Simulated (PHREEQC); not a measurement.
Brine

Solution (25 °C): 4.7 mol/kgw NaCl and 0.18 mol/kgw MgCl2. Closed to the air; pH follows from the charge balance.

Model: Pitzer model, pitzer.dat, run in PHREEQC.

Question: Give the saturation index SI = log(IAP/K) of Bischofite (MgCl2:6H2O), Halite (NaCl), before anything precipitates. Which could form?

Answer: Bischofite -4.50; Halite -0.29. All of them are undersaturated.

A positive SI says that a solid can form, not how fast.
